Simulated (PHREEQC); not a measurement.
Consider water at 25 °C with 0.0029 mol/kgw KHF2, 6.9e-05 mol/kgw NaAsO2 and 7e-05 mol/kgw CaCl2. Closed to the air; pH follows from the charge balance.

Equilibrium calculation in PHREEQC: ion-association model, wateq4f.dat.

| Property | Value |
|---|---|
| pH | 3.33 |
| ionic strength | 0.00368 mol/kgw |
| total alkalinity | -2.83 meq/kg |

```tsv
species	molality	activity	log γ
F-	0.00344	0.00322	-0.029
K+	0.00290	0.00271	-0.029
HF	0.00227	0.00228	0.000
H+	0.000501	0.000472	-0.026
Cl-	0.000140	0.000131	-0.029
H3AsO3	6.90e-5	6.90e-5	0.000
Na+	6.89e-5	6.45e-5	-0.028
```

Precipitation was switched off in this run. Saturation is exceeded, for instance for Fluorite; the values hold only as long as no solid forms.
